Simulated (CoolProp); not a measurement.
The fluid at 519.73 K and 4.89 MPa flows at 13 m/s in a round tube of 10 mm bore and 1.5 µm roughness, fully developed (64/Re and Nu = 3.66 if laminar; Colebrook and Gnielinski if turbulent). The same conditions are run with several fluids, on thermodynamics alone (safety and materials aside).

The numbers come from the reference Helmholtz-energy equation of state of each fluid (n-octane: Beckmüller 2019; n-decane: Lemmon 2006; o-xylene: Zhou 2012; n-dodecane: Lemmon 2004; p-xylene: Zhou 2012) in CoolProp.

**Question.** Rank n-octane, n-decane, o-xylene, n-dodecane, p-xylene by Reynolds number, highest first.

**Answer.** p-xylene (736000), n-octane (715000), o-xylene (614000), n-decane (518000), n-dodecane (430000)

```tsv
fluid	Darcy friction factor	pressure drop (Pa/m)	heat-transfer coefficient (W/(m² K))	mass flow (kg/h)
n-octane	0.0145	60400	20900	1820
n-decane	0.0149	69100	20100	2020
o-xylene	0.0147	83100	21500	2470
n-dodecane	0.0152	74500	19700	2130
p-xylene	0.0144	78700	22800	2370
```

Transport values come from each fluid's own correlations.
